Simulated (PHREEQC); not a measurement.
PHREEQC input (ion-association model, phreeqc.dat):

```
SOLUTION 1
  temp 25
  units mmol/kgw
  pH 7 charge
END
USE solution 1
INCREMENTAL_REACTIONS true
KINETICS 1
  Quartz
    -formula SiO2
    -m0 1.3
    -parms 8.5 1
  -steps 6.25e+06 6.25e+06 6.25e+06 6.25e+06 6.25e+06 6.25e+06 6.25e+06 6.25e+06 6.25e+06 6.25e+06 6.25e+06 6.25e+06 6.25e+06 6.25e+06 6.25e+06 6.25e+06
  -cvode true
EQUILIBRIUM_PHASES 1
  O2(g) -0.68 10
SELECTED_OUTPUT 1
  -reset false
  -pH true
  -pe true
  -ionic_strength true
  -water true
  -kinetic_reactants Quartz
  -totals Si
  -molalities H+ H4SiO4 OH- O2 H3SiO4- H2SiO4-2
  -saturation_indices Quartz SiO2(a)
PRINT
  -reset false
END
```

Selected output (columns that matter, 16 of 16 rows; time (s) added in front):

```
time (s)	pH	mu	Si	m_H+	m_H4SiO4	m_OH-	si_Quartz	si_SiO2(a)	dk_Quartz
6.25e+06	6.993	1.0166e-07	1.3931e-06	1.0166e-07	1.3911e-06	9.9639e-08	-1.8762	-3.1449	-1.3931e-06
1.25e+07	6.9888	1.0265e-07	2.7676e-06	1.0265e-07	2.7637e-06	9.8677e-08	-1.5781	-2.8467	-1.3745e-06
1.875e+07	6.9847	1.0362e-07	4.1239e-06	1.0362e-07	4.118e-06	9.7754e-08	-1.4049	-2.6735	-1.3563e-06
2.5e+07	6.9808	1.0457e-07	5.4621e-06	1.0457e-07	5.4544e-06	9.6869e-08	-1.2828	-2.5515	-1.3382e-06
3.125e+07	6.9769	1.0549e-07	6.7825e-06	1.0549e-07	6.773e-06	9.6019e-08	-1.1888	-2.4574	-1.3204e-06
3.75e+07	6.9732	1.064e-07	8.0853e-06	1.064e-07	8.0741e-06	9.5201e-08	-1.1125	-2.3811	-1.3028e-06
4.375e+07	6.9696	1.0729e-07	9.3707e-06	1.0729e-07	9.3579e-06	9.4415e-08	-1.0484	-2.317	-1.2855e-06
5e+07	6.9661	1.0815e-07	1.0639e-05	1.0815e-07	1.0625e-05	9.3657e-08	-0.9933	-2.2619	-1.2683e-06
5.625e+07	6.9627	1.09e-07	1.1891e-05	1.09e-07	1.1874e-05	9.2928e-08	-0.945	-2.2136	-1.2515e-06
6.25e+07	6.9594	1.0984e-07	1.3125e-05	1.0983e-07	1.3108e-05	9.2224e-08	-0.9021	-2.1707	-1.2348e-06
6.875e+07	6.9562	1.1065e-07	1.4344e-05	1.1065e-07	1.4325e-05	9.1546e-08	-0.8635	-2.1321	-1.2184e-06
7.5e+07	6.9531	1.1145e-07	1.5546e-05	1.1145e-07	1.5525e-05	9.089e-08	-0.8285	-2.0972	-1.2021e-06
8.125e+07	6.9501	1.1223e-07	1.6732e-05	1.1223e-07	1.671e-05	9.0257e-08	-0.7966	-2.0652	-1.1861e-06
8.75e+07	6.9471	1.13e-07	1.7902e-05	1.1299e-07	1.7879e-05	8.9646e-08	-0.7672	-2.0359	-1.1703e-06
9.375e+07	6.9442	1.1375e-07	1.9057e-05	1.1375e-07	1.9032e-05	8.9054e-08	-0.7401	-2.0087	-1.1548e-06
1e+08	6.9414	1.1448e-07	2.0196e-05	1.1448e-07	2.017e-05	8.8482e-08	-0.7149	-1.9835	-1.1394e-06
```

Species that the database lacks are ignored.
